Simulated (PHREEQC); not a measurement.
PHREEQC input (ion-association model, phreeqc.dat):

```
SOLUTION 1
  temp 25
  units mol/kgw
  pH 7 charge
  N(5) 0.36833
  Pb 0.0041
  K 0.00013
  Zn 0.18
END
```

Output (species under 1e-08 mol/kgw left out):

```
Initial solution 1.

-----------------------------Solution composition------------------------------

	Elements           Molality       Moles

	K                 1.300e-04   1.300e-04
	N(5)              3.683e-01   3.683e-01
	Pb                4.100e-03   4.100e-03
	Zn                1.800e-01   1.800e-01

----------------------------Description of solution----------------------------

                                       pH  =   5.134      Charge balance
                                       pe  =   4.000
    Specific Conductance (µS/cm,  25°C)  = 27963
                        Density (g/cm³)  =   1.02557
                               Volume (L)  =   1.00965
                        Activity of water  =   0.991
                 Ionic strength (mol/kgw)  =   5.478e-01
                       Mass of water (kg)  =   1.000e+00
                 Total alkalinity (eq/kg)  =  -2.456e-15
                       Temperature (°C)  =  25.00
                  Electrical balance (eq)  =   3.678e-14
 Percent error, 100*(Cat-|An|)/(Cat+|An|)  =   0.00
                               Iterations  =   7
                                  Total H  = 1.110125e+02
                                  Total O  = 5.661122e+01

----------------------------Distribution of species----------------------------

                                               Log       Log       Log    mole V
   Species          Molality    Activity  Molality  Activity     Gamma  cm³/mol

   H+              9.655e-06   7.351e-06    -5.015    -5.134    -0.118      0.00
   H2O             5.551e+01   9.906e-01     1.744    -0.004     0.000     18.07
K             1.300e-04
   K+              1.300e-04   8.284e-05    -3.886    -4.082    -0.196      9.59
N(5)          3.683e-01
   NO3-            3.660e-01   2.214e-01    -0.437    -0.655    -0.218     30.21
   PbNO3+          2.321e-03   1.708e-03    -2.634    -2.768    -0.133     (0)
Pb            4.100e-03
   PbNO3+          2.321e-03   1.708e-03    -2.634    -2.768    -0.133     (0)
   Pb+2            1.777e-03   5.215e-04    -2.750    -3.283    -0.532    -14.32
   PbOH+           1.862e-06   1.370e-06    -5.730    -5.863    -0.133     (0)
   Pb2OH+3         2.524e-07   1.600e-08    -6.598    -7.796    -1.198     (0)
Zn            1.800e-01
   Zn+2            1.800e-01   3.748e-02    -0.745    -1.426    -0.681    -24.17
   ZnOH+           7.524e-06   5.538e-06    -5.124    -5.257    -0.133     (0)

------------------------------Saturation indices-------------------------------

  Phase               SI** log IAP   log K(298 K,   1 atm)

  H2(g)           -18.32    -21.42   -3.10  H2
  H2O(g)           -1.51     -0.00    1.50  H2O
  O2(g)           -46.66    -49.55   -2.89  O2
  Pb(OH)2          -1.17      6.98    8.15  Pb(OH)2
  Zn(OH)2(e)       -2.67      8.83   11.50  Zn(OH)2

**For a gas, SI = log10(fugacity). Fugacity = pressure * phi / 1 atm.
  For ideal gases, phi = 1.
```

No solid was allowed to form. Rows of some solids may be left out of the saturation table. The pe isn't typed and stays at its default of 4, so the indices of metals, sulfur and redox gases mean little.
